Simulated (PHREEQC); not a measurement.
Synthetic water in mmol/kgw, 25 °C, pH 6.38, pe -1.5: Na 2.96; K 1.09; Ca 2.21; Mg 1.73; Cl 4.73; S(6) 3.49; Alkalinity (meq/kgw) 0.732; Sr 0.0103; B 0.00329.

Valence states are taken as typed.

Model: ion-association model, wateq4f.dat, run in PHREEQC.

| quantity | before | after |
|---|---|---|
| ionic strength (mol/kgw) | 0.0167 | 0.0167 |
| SO4-2 (mol/kgw) | 0.00275 | 0.00275 |
| Ca+2 (mol/kgw) | 0.00183 | 0.00183 |
| Mg+2 (mol/kgw) | 0.00139 | 0.00139 |
| HCO3- (mol/kgw) | 0.000714 | 0.000715 |
| CO2 (mol/kgw) | 0.000589 | 0.00187 |
| SI of Gypsum (CaSO4:2H2O) | -1.15 | -1.15 |
| SI of Celestite (SrSO4) | -1.43 | -1.43 |

Q: Name the change that produced these shifts.
A. pH from 6.38 to 5.88 at the same alkalinity
B. Sr from 0.0103 to 0.0206 mmol/kgw
C. all concentrations times 4 at the same typed pH

A: A, pH from 6.38 to 5.88 at the same alkalinity

No solid was allowed to form.
